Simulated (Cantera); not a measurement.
A closed system holds: 1 mol SiCl₄, a varied amount of C₂H₂, 1 mol H₂, at 13.3 mbar.

Points: T (K) = 1225, 1300, 1375, 1450, 1525, 1600, 1675, 1750, 1825, 1900, 1975, 2050, 2125, 2200; n(C2H2) (mol) = 0.026, 0.058, 0.091, 0.12, 0.16, 0.19, 0.22, 0.25, 0.28, 0.32.

Cantera's Mixture.equilibrate('TP', solver="vcs", rtol=1e-11, max_steps=5000) on the NASA tables stopped like this:

```
ERROR: FAILURE its = 5001!

*******************************************************************************
CanteraError thrown by MultiPhase::equilibrate:
VCS solver failed. Return code: -1
*******************************************************************************
```

What got this run through?

This is not unique; one that fits is The failure is numerical, not chemical. The same input converged with solver="gibbs", rtol=1e-10, max_steps=50000, and the result passed a check of the equilibrium conditions:
```
   1225      0.026  SiC(b)
   1225      0.058  SiC(b)
   1225      0.091  SiC(b)
   1225       0.12  SiC(b)
   1225       0.16  C(gr) + SiC(b)
   1225       0.19  C(gr) + SiC(b)
   1225       0.22  C(gr) + SiC(b)
   1225       0.25  C(gr) + SiC(b)
   1225       0.28  C(gr) + SiC(b)
   1225       0.32  C(gr) + SiC(b)
   1300      0.026  SiC(b)
   1300      0.058  SiC(b)
   1300      0.091  SiC(b)
   1300       0.12  SiC(b)
   1300       0.16  C(gr) + SiC(b)
   1300       0.19  C(gr) + SiC(b)
   1300       0.22  C(gr) + SiC(b)
   1300       0.25  C(gr) + SiC(b)
   1300       0.28  C(gr) + SiC(b)
   1300       0.32  C(gr) + SiC(b)
   1375      0.026  SiC(b)
   1375      0.058  SiC(b)
   1375      0.091  SiC(b)
   1375       0.12  SiC(b)
   1375       0.16  SiC(b)
   1375       0.19  C(gr) + SiC(b)
   1375       0.22  C(gr) + SiC(b)
   1375       0.25  C(gr) + SiC(b)
   1375       0.28  C(gr) + SiC(b)
   1375       0.32  C(gr) + SiC(b)
   1450      0.026  SiC(b)
   1450      0.058  SiC(b)
   1450      0.091  SiC(b)
   1450       0.12  SiC(b)
   1450       0.16  C(gr) + SiC(b)
   1450       0.19  C(gr) + SiC(b)
   1450       0.22  C(gr) + SiC(b)
   1450       0.25  C(gr) + SiC(b)
   1450       0.28  C(gr) + SiC(b)
   1450       0.32  C(gr) + SiC(b)
   1525      0.026  SiC(b)
   1525      0.058  SiC(b)
   1525      0.091  SiC(b)
   1525       0.12  C(gr) + SiC(b)
   1525       0.16  C(gr) + SiC(b)
   1525       0.19  C(gr) + SiC(b)
   1525       0.22  C(gr) + SiC(b)
   1525       0.25  C(gr) + SiC(b)
   1525       0.28  C(gr) + SiC(b)
   1525       0.32  C(gr) + SiC(b)
   1600      0.026  SiC(b)
   1600      0.058  SiC(b)
   1600      0.091  C(gr) + SiC(b)
   1600       0.12  C(gr) + SiC(b)
   1600       0.16  C(gr) + SiC(b)
   1600       0.19  C(gr) + SiC(b)
   1600       0.22  C(gr) + SiC(b)
   1600       0.25  C(gr) + SiC(b)
   1600       0.28  C(gr) + SiC(b)
   1600       0.32  C(gr) + SiC(b)
   1675      0.026  C(gr) + SiC(b)
   1675      0.058  C(gr) + SiC(b)
   1675      0.091  C(gr) + SiC(b)
   1675       0.12  C(gr) + SiC(b)
   1675       0.16  C(gr) + SiC(b)
   1675       0.19  C(gr) + SiC(b)
   1675       0.22  C(gr) + SiC(b)
   1675       0.25  C(gr) + SiC(b)
   1675       0.28  C(gr) + SiC(b)
   1675       0.32  C(gr) + SiC(b)
   1750      0.026  C(gr)
   1750      0.058  C(gr)
   1750      0.091  C(gr)
   1750       0.12  C(gr)
   1750       0.16  C(gr) + SiC(b)
   1750       0.19  C(gr) + SiC(b)
   1750       0.22  C(gr) + SiC(b)
   1750       0.25  C(gr) + SiC(b)
   1750       0.28  C(gr) + SiC(b)
   1750       0.32  C(gr) + SiC(b)
   1825      0.026  C(gr)
   1825      0.058  C(gr)
   1825      0.091  C(gr)
   1825       0.12  C(gr)
   1825       0.16  C(gr)
   1825       0.19  C(gr)
   1825       0.22  C(gr)
   1825       0.25  C(gr) + SiC(b)
   1825       0.28  C(gr) + SiC(b)
   1825       0.32  C(gr) + SiC(b)
   1900      0.026  C(gr)
   1900      0.058  C(gr)
   1900      0.091  C(gr)
   1900       0.12  C(gr)
   1900       0.16  C(gr)
   1900       0.19  C(gr)
   1900       0.22  C(gr)
   1900       0.25  C(gr)
   1900       0.28  C(gr)
   1900       0.32  C(gr)
   1975      0.026  C(gr)
   1975      0.058  C(gr)
   1975      0.091  C(gr)
   1975       0.12  C(gr)
   1975       0.16  C(gr)
   1975       0.19  C(gr)
   1975       0.22  C(gr)
   1975       0.25  C(gr)
   1975       0.28  C(gr)
   1975       0.32  C(gr)
   2050      0.026  C(gr)
   2050      0.058  C(gr)
   2050      0.091  C(gr)
   2050       0.12  C(gr)
   2050       0.16  C(gr)
   2050       0.19  C(gr)
   2050       0.22  C(gr)
   2050       0.25  C(gr)
   2050       0.28  C(gr)
   2050       0.32  C(gr)
   2125      0.026  C(gr)
   2125      0.058  C(gr)
   2125      0.091  C(gr)
   2125       0.12  C(gr)
   2125       0.16  C(gr)
   2125       0.19  C(gr)
   2125       0.22  C(gr)
   2125       0.25  C(gr)
   2125       0.28  C(gr)
   2125       0.32  C(gr)
   2200      0.026  C(gr)
   2200      0.058  C(gr)
   2200      0.091  C(gr)
   2200       0.12  C(gr)
   2200       0.16  C(gr)
   2200       0.19  C(gr)
   2200       0.22  C(gr)
   2200       0.25  C(gr)
   2200       0.28  C(gr)
   2200       0.32  C(gr)
```

The gas is ideal and each condensed phase is pure. The tables' values for SiCl3 are old estimates.
